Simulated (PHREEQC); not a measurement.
PHREEQC input (ion-association model, phreeqc.dat):

```
SOLUTION 1
  temp 25
  units mmol/kgw
  pH 7 charge
  P 36
  Na 37.07
  Cl 0.97
END
```

Output (species under 1e-08 mol/kgw left out):

```
Initial solution 1.

-----------------------------Solution composition------------------------------

	Elements           Molality       Moles

	Cl                9.700e-04   9.700e-04
	Na                3.707e-02   3.707e-02
	P                 3.600e-02   3.600e-02

----------------------------Description of solution----------------------------

                                       pH  =   4.724      Charge balance
                                       pe  =   4.000
    Specific Conductance (µS/cm,  25°C)  = 2727
                        Density (g/cm³)  =   1.00024
                               Volume (L)  =   1.00414
                        Activity of water  =   0.999
                 Ionic strength (mol/kgw)  =   3.728e-02
                       Mass of water (kg)  =   1.000e+00
                 Total alkalinity (eq/kg)  =   1.000e-04
                       Temperature (°C)  =  25.00
                  Electrical balance (eq)  =  -9.933e-11
 Percent error, 100*(Cat-|An|)/(Cat+|An|)  =  -0.00
                               Iterations  =   9
                                  Total H  = 1.110843e+02
                                  Total O  = 5.565022e+01

----------------------------Distribution of species----------------------------

                                               Log       Log       Log    mole V
   Species          Molality    Activity  Molality  Activity     Gamma  cm³/mol

   H+              2.179e-05   1.886e-05    -4.662    -4.724    -0.063      0.00
   H2O             5.551e+01   9.987e-01     1.744    -0.001     0.000     18.07
Cl            9.700e-04
   Cl-             9.700e-04   8.079e-04    -3.013    -3.093    -0.079     18.23
Na            3.707e-02
   Na+             3.706e-02   3.117e-02    -1.431    -1.506    -0.075     -1.25
   NaHPO4-         7.145e-06   6.035e-06    -5.146    -5.219    -0.073     36.19
P             3.600e-02
   H2PO4-          3.571e-02   3.016e-02    -1.447    -1.521    -0.073     33.40
   HPO4-2          1.977e-04   9.929e-05    -3.704    -4.003    -0.299      7.32
   H3PO4           8.304e-05   8.376e-05    -4.081    -4.077     0.004     47.41
   NaHPO4-         7.145e-06   6.035e-06    -5.146    -5.219    -0.073     36.19

------------------------------Saturation indices-------------------------------

  Phase               SI** log IAP   log K(298 K,   1 atm)

  H2(g)           -17.50    -20.60   -3.10  H2
  H2O(g)           -1.50     -0.00    1.50  H2O
  Halite           -6.17     -4.60    1.57  NaCl
  O2(g)           -48.29    -51.18   -2.89  O2

**For a gas, SI = log10(fugacity). Fugacity = pressure * phi / 1 atm.
  For ideal gases, phi = 1.
```

Precipitation was switched off in this run. Rows of some solids may be left out of the saturation table. The pe isn't typed and stays at its default of 4, so the indices of metals, sulfur and redox gases mean little.
